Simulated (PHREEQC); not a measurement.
Part of a PHREEQC output (ion-association model, phreeqc.dat) (species under 1e-09 mol/kgw left out):

```
Initial solution 1.

-----------------------------Solution composition------------------------------

	Elements           Molality       Moles

	Na                3.300e-02   3.300e-02
	P                 2.850e-02   2.850e-02

----------------------------Description of solution----------------------------

                                       pH  =   6.241      Charge balance
                                       pe  =   4.000
    Specific Conductance (µS/cm,  25°C)  = 2478
                        Density (g/cm³)  =   0.99976
                               Volume (L)  =   1.00376
                        Activity of water  =   0.999
                 Ionic strength (mol/kgw)  =   3.722e-02
                       Mass of water (kg)  =   1.000e+00
                 Total alkalinity (eq/kg)  =   4.500e-03
                       Temperature (°C)  =  25.00
                  Electrical balance (eq)  =  -5.985e-14
 Percent error, 100*(Cat-|An|)/(Cat+|An|)  =  -0.00
                               Iterations  =   7
                                  Total H  = 1.110649e+02
                                  Total O  = 5.562022e+01

----------------------------Distribution of species----------------------------

                                               Log       Log       Log    mole V
   Species          Molality    Activity  Molality  Activity     Gamma  cm³/mol

   H+              6.632e-07   5.741e-07    -6.178    -6.241    -0.063      0.00
   OH-             2.120e-08   1.761e-08    -7.674    -7.754    -0.081     -3.92
   H2O             5.551e+01   9.990e-01     1.744    -0.000     0.000     18.07
Na            3.300e-02
   Na+             3.286e-02   2.764e-02    -1.483    -1.558    -0.075     -1.25
   NaHPO4-         1.399e-04   1.181e-04    -3.854    -3.928    -0.073     36.18
P             2.850e-02
   H2PO4-          2.400e-02   2.027e-02    -1.620    -1.693    -0.073     33.40
   HPO4-2          4.362e-03   2.192e-03    -2.360    -2.659    -0.299      7.32
   NaHPO4-         1.399e-04   1.181e-04    -3.854    -3.928    -0.073     36.18
   H3PO4           1.699e-06   1.713e-06    -5.770    -5.766     0.004     47.41
   PO4-3           8.757e-09   1.721e-09    -8.058    -8.764    -0.707    -21.91

------------------------------Saturation indices-------------------------------

  Phase               SI** log IAP   log K(298 K,   1 atm)

  H2(g)           -20.53    -23.63   -3.10  H2
  H2O(g)           -1.50     -0.00    1.50  H2O
  O2(g)           -42.22    -45.12   -2.89  O2

**For a gas, SI = log10(fugacity). Fugacity = pressure * phi / 1 atm.
  For ideal gases, phi = 1.
```

**Question.** What share of the P does its main species hold, and what mean charge does dissolved P carry?

**Answer.** H2PO4- holds 84 % of the P; over all its species the charge per P is -1.15.

No solid was allowed to form. Rows of some solids may be left out of the saturation table. The pe isn't typed and stays at its default of 4, so the indices of metals, sulfur and redox gases mean little.
